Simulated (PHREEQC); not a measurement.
PHREEQC input (ion-association model, phreeqc.dat):

```
SOLUTION 1
  temp 18
  units mol/kgw
  pH 7 charge
  F 0.0129
  Si 0.00015
  N(-3) 0.0003
  B 0.12
END
```

Output (species under 1e-10 mol/kgw left out):

```
Initial solution 1.

-----------------------------Solution composition------------------------------

	Elements           Molality       Moles

	B                 1.200e-01   1.200e-01
	F                 1.290e-02   1.290e-02
	N(-3)             3.000e-04   3.000e-04
	Si                1.500e-04   1.500e-04

----------------------------Description of solution----------------------------

                                       pH  =   2.490      Charge balance
                                       pe  =   4.000
    Specific Conductance (µS/cm,  18°C)  = 999
                        Density (g/cm³)  =   1.00161
                               Volume (L)  =   1.00593
                        Activity of water  =   0.998
                 Ionic strength (mol/kgw)  =   3.744e-03
                       Mass of water (kg)  =   1.000e+00
                 Total alkalinity (eq/kg)  =  -1.260e-02
                       Temperature (°C)  =  18.00
                  Electrical balance (eq)  =  -1.428e-12
 Percent error, 100*(Cat-|An|)/(Cat+|An|)  =  -0.00
                               Iterations  =   7
                                  Total H  = 1.113704e+02
                                  Total O  = 5.585859e+01

----------------------------Distribution of species----------------------------

                                               Log       Log       Log    mole V
   Species          Molality    Activity  Molality  Activity     Gamma  cm³/mol

   H+              3.437e-03   3.236e-03    -2.464    -2.490    -0.026      0.00
   H2O             5.551e+01   9.979e-01     1.744    -0.001     0.000     18.04
B             1.200e-01
   H3BO3           1.165e-01   1.166e-01    -0.934    -0.933     0.000     38.65
   BF4-            2.014e-03   1.886e-03    -2.696    -2.724    -0.029     (0)
   BF2(OH)2-       7.752e-04   7.260e-04    -3.111    -3.139    -0.029     (0)
   BF3OH-          6.890e-04   6.452e-04    -3.162    -3.190    -0.029     (0)
   BF(OH)3-        1.008e-05   9.440e-06    -4.997    -5.025    -0.029     (0)
   H2BO3-          1.943e-08   1.819e-08    -7.712    -7.740    -0.029     (0)
F             1.290e-02
   BF4-            2.014e-03   1.886e-03    -2.696    -2.724    -0.029     (0)
   HF              9.389e-04   9.397e-04    -3.027    -3.027     0.000     12.15
   BF2(OH)2-       7.752e-04   7.260e-04    -3.111    -3.139    -0.029     (0)
   BF3OH-          6.890e-04   6.452e-04    -3.162    -3.190    -0.029     (0)
   F-              2.342e-04   2.192e-04    -3.630    -3.659    -0.029     -1.40
   BF(OH)3-        1.008e-05   9.440e-06    -4.997    -5.025    -0.029     (0)
   SiF6-2          6.675e-06   5.156e-06    -5.176    -5.288    -0.112     42.16
   HF2-            7.945e-07   7.440e-07    -6.100    -6.128    -0.029     21.72
N(-3)         3.000e-04
   NH4+            3.000e-04   2.804e-04    -3.523    -3.552    -0.029     17.74
Si            1.500e-04
   H4SiO4          1.433e-04   1.434e-04    -3.844    -3.843     0.000     52.73
   SiF6-2          6.675e-06   5.156e-06    -5.176    -5.288    -0.112     42.16

------------------------------Saturation indices-------------------------------

  Phase               SI** log IAP   log K(291 K,   1 atm)

  Chalcedony       -0.21     -3.84   -3.63  SiO2
  H2(g)           -13.02    -16.10   -3.08  H2
  H2O(g)           -1.69     -0.00    1.69  H2O
  NH3(g)          -12.47    -10.53    1.95  NH3
  O2(g)           -59.66    -62.50   -2.84  O2
  Quartz            0.24     -3.84   -4.09  SiO2
  SiO2(a)          -1.07     -3.84   -2.77  SiO2

**For a gas, SI = log10(fugacity). Fugacity = pressure * phi / 1 atm.
  For ideal gases, phi = 1.
```

Precipitation was switched off in this run. The solution is supersaturated, for example in Quartz (slow to form), so a real one may precipitate; this is no full list. Species that the database lacks are ignored. SiF6-2 is the database's only silicon fluoride. Real BF4- forms and hydrolyses slowly; the run takes it at equilibrium. Rows of some solids may be left out of the saturation table. The pe isn't typed and stays at its default of 4, so the indices of metals, sulfur and redox gases mean little. The printed conductance leaves out ions that have no diffusion coefficient in the database. Solids whose constants lack an enthalpy keep their 25 °C log K in the table.
